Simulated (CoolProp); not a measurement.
A single-stage vapour-compression cycle with the fluid: evaporating at 239.15 K (dew point), condensing at 286.15 K (bubble point), superheat 0 K, subcooling 5 K, compressor efficiency 0.65, no pressure losses. The same conditions are run with several fluids, on thermodynamics alone (safety and materials aside).

Model: reference Helmholtz-energy equation of state of each fluid (R143a: Lemmon and Jacobsen 2000; R1234ze(E): Thol 2016; hydrogen sulfide: Lemmon 2006; R1123: Akasaka 2020; R507A: Lemmon 2003; trans-2-butene: Lemmon 2005), in CoolProp. Blends and air are pseudo-pure fits.

```csv
fluid,cooling COP,pressure ratio,discharge temperature (K),refrigerating effect (kJ/kg),volumetric capacity (kJ/m³)
R143a,2.72,___,314.1,___,1300
R1234ze(E),2.80,6.80,308.4,150,___
hydrogen sulfide,2.75,4.55,397.3,427,2520
R1123,2.64,4.53,319.3,145,2250
R507A,2.68,5.12,309.8,132,1270
trans-2-butene,___,7.38,320.8,344,210
```

What belongs in the gaps?


- R143a, pressure ratio: 4.99
- R143a, refrigerating effect (kJ/kg): 156
- R1234ze(E), volumetric capacity (kJ/m³): 441
- trans-2-butene, cooling COP: 2.92
